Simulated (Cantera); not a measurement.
## Stirred combustor or abatement burner

A perfectly stirred reactor is fed with C₂H₆ : O₂ : N₂ = 1 : 5.93 : 22.3 (molar parts), equivalence ratio 0.59, at 10.0 bar; it is adiabatic with a 600 K inlet, and is followed from long to short residence time, starting on the burning branch (τ in s: 0.12, 0.048, 0.019, 0.0072, 0.0028, 0.0011, 0.00042, 0.00016, 6.4e-05, 2.5e-05, 9.7e-06, 3.8e-06).

Cantera simulation using GRI-Mech 3.0 (53 species, 325 reactions); the numbers are that mechanism's predictions, not measurements.

| τ (s) | T (K) | x C₂H₆ | x O₂ | x CH₄ | x OH | x CH₃ | x NO₂ | x CH₂ |
|---|---|---|---|---|---|---|---|---|
| 0.12 | 1915 | 1.90e-7 | 0.0815 | 9.89e-8 | 0.000630 | 1.46e-7 | 5.59e-7 | 2.08e-9 |
| 0.048 | 1915 | 4.48e-7 | 0.0816 | 2.05e-7 | 0.000677 | 3.24e-7 | 3.04e-7 | 5.04e-9 |
| 0.019 | 1913 | 1.02e-6 | 0.0816 | 3.68e-7 | 0.000770 | 6.61e-7 | 2.03e-7 | 1.20e-8 |
| 0.0072 | 1910 | 2.26e-6 | 0.0817 | 5.83e-7 | 0.000938 | 1.27e-6 | 1.71e-7 | 2.87e-8 |
| 0.0028 | 1905 | 4.67e-6 | 0.0819 | 8.55e-7 | 0.00118 | 2.30e-6 | 1.67e-7 | 6.59e-8 |
| 0.0011 | 1896 | 9.34e-6 | 0.0822 | 1.32e-6 | 0.00149 | 4.28e-6 | 1.62e-7 | 1.50e-7 |
| 0.00042 | 1879 | 1.92e-5 | 0.0830 | 2.46e-6 | 0.00185 | 8.85e-6 | 1.34e-7 | 3.56e-7 |
| 0.00016 | 1847 | 4.17e-5 | 0.0848 | 6.12e-6 | 0.00215 | 2.05e-5 | 8.91e-8 | 8.53e-7 |
| 6.4e-5 | 1780 | 0.000109 | 0.0892 | 2.38e-5 | 0.00202 | 5.42e-5 | 4.56e-8 | 1.92e-6 |
| 2.5e-5 | 600 | 0.0342 | 0.203 | <1e-12 | <1e-12 | <1e-12 | <1e-12 | <1e-12 |
| 9.7e-6 | 600 | 0.0342 | 0.203 | <1e-12 | <1e-12 | <1e-12 | <1e-12 | <1e-12 |
| 3.8e-6 | 600 | 0.0342 | 0.203 | <1e-12 | <1e-12 | <1e-12 | <1e-12 | <1e-12 |
x: mole fraction; the columns are a selection and need not sum to one.
